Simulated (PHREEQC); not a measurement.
Make-up at 25 °C: 0.0066 mol HF, 0.012 mol NaF, 0.0026 mol (NH4)2SiF6 and 0.00018 mol H3PO4 per kg of water. It is in equilibrium with CO2 at log p = 0 (atm). Otherwise closed; pH follows from the charge balance.

The numbers come from PHREEQC with the ion-association model, phreeqc.dat.

```json
{
  "pH": "3.40",
  "ionic_strength": "0.0202 mol/kgw",
  "total_alkalinity": "-17.2 meq/kg"
}
```

```json
[
 {"species": "CO2", "molality": "0.0337", "activity": "0.0338", "log γ": "0.002"},
 {"species": "Na+", "molality": "0.0119", "activity": "0.0104", "log γ": "-0.059"},
 {"species": "F-", "molality": "0.0119", "activity": "0.0103", "log γ": "-0.062"},
 {"species": "HF", "molality": "0.00609", "activity": "0.00612", "log γ": "0.002"},
 {"species": "NH4+", "molality": "0.00520", "activity": "0.00448", "log γ": "-0.065"},
 {"species": "SiF6-2", "molality": "0.00260", "activity": "0.00151", "log γ": "-0.235"},
 {"species": "H+", "molality": "0.000445", "activity": "0.000396", "log γ": "-0.051"}
]
```

Precipitation was switched off in this run. Complexes and solids missing from the database can't appear. SiF6-2 is the database's only silicon fluoride.
